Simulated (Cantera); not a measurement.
**Reactions in the system Al-H-I-N**

Cantera with NASA thermochemical tables; ideal gases at 1 bar, condensed phases pure. Values are per mole of reaction as written; species without (g) are pure solids or liquids, kept so even where they would boil at 1 bar.

2 AlI₃(g) = 2 Al(g) + 3 I₂(g)

| T (K) | ΔH° (kJ) | ΔS° (J/K) | ΔG° (kJ) | log10 K |
|---|---|---|---|---|
| 1775 | 1222.6 | 351.6 | 598.4 | -17.61 |
| 1825 | 1222.4 | 351.5 | 580.9 | -16.63 |
| 1875 | 1222.2 | 351.4 | 563.3 | -15.69 |
| 1925 | 1222.0 | 351.3 | 545.7 | -14.81 |
| 1975 | 1221.8 | 351.2 | 528.2 | -13.97 |

3 H₂(g) + 2 AlN = 2 Al(g) + 2 NH₃(g)

```tsv
T (K)	ΔH° (kJ)	ΔS° (J/K)	ΔG° (kJ)	log10 K
1775	1154.8	218.2	767.5	-22.59
1825	1153.8	217.6	756.6	-21.65
1875	1152.8	217.1	745.7	-20.77
1925	1151.8	216.5	734.9	-19.94
1975	1150.8	216.0	724.1	-19.15
```
